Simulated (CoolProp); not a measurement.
A single-stage vapour-compression cycle with the fluid: evaporating at 321.15 K (dew point), condensing at 375.15 K (bubble point), superheat 8 K, subcooling 5 K, compressor efficiency 0.65, no pressure losses. The same conditions are run with several fluids, on thermodynamics alone (safety and materials aside).

Values from CoolProp's reference Helmholtz-energy equation of state of each fluid (isopentane: Lemmon 2006; dimethyl ether: Wu 2011; trans-2-butene: Lemmon 2005; R1233zd(E): Akasaka 2022; isobutene: Lemmon 2005; R236FA: Pan 2012).

```json
[
 {"fluid": "isopentane", "cooling COP": "2.96", "pressure ratio": "3.89", "discharge temperature (K)": "376.7", "refrigerating effect (kJ/kg)": "216", "volumetric capacity (kJ/m³)": "1180"},
 {"fluid": "dimethyl ether", "cooling COP": "2.73", "pressure ratio": "3.13", "discharge temperature (K)": "403.6", "refrigerating effect (kJ/kg)": "239", "volumetric capacity (kJ/m³)": "5220"},
 {"fluid": "trans-2-butene", "cooling COP": "2.95", "pressure ratio": "3.43", "discharge temperature (K)": "389.9", "refrigerating effect (kJ/kg)": "241", "volumetric capacity (kJ/m³)": "2530"},
 {"fluid": "R1233zd(E)", "cooling COP": "3.00", "pressure ratio": "3.94", "discharge temperature (K)": "388.4", "refrigerating effect (kJ/kg)": "122", "volumetric capacity (kJ/m³)": "1740"},
 {"fluid": "isobutene", "cooling COP": "2.81", "pressure ratio": "3.28", "discharge temperature (K)": "387.9", "refrigerating effect (kJ/kg)": "213", "volumetric capacity (kJ/m³)": "2900"},
 {"fluid": "R236FA", "cooling COP": "2.45", "pressure ratio": "3.66", "discharge temperature (K)": "381.9", "refrigerating effect (kJ/kg)": "70.5", "volumetric capacity (kJ/m³)": "2500"}
]
```
